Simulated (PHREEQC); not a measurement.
## Reverse-osmosis reject (model solution)

Model water analysis in mg/kgw, 20 °C, pH 6.87, pe -0.9:

```
constituent         mg/kgw
------------------  ------
Na                     613
K                     20.7
Ca                     380
Mg                    27.3
Cl                     262
S(6) as SO4           1370
Alkalinity as HCO3     801
B                    0.161
Sr                    68.9
Si as SiO2            2.57
Fe(2)                 20.7
```

Na is adjusted to close the charge balance.
Valence states are taken as typed.

The numbers come from PHREEQC with the ion-association model, wateq4f.dat.

No solid was allowed to form.

Question: Predict the ionic strength.

Answer: ionic strength 0.0599 mol/kgw.

Question: In which forms is Fe present?

Answer: Fe+2 51 %, FeHCO3+ 29 %, FeSO4 18 %, FeCO3 1.8 % of the Fe.

Examples of supersaturated solids here: Siderite, Celestite. Others may be too.
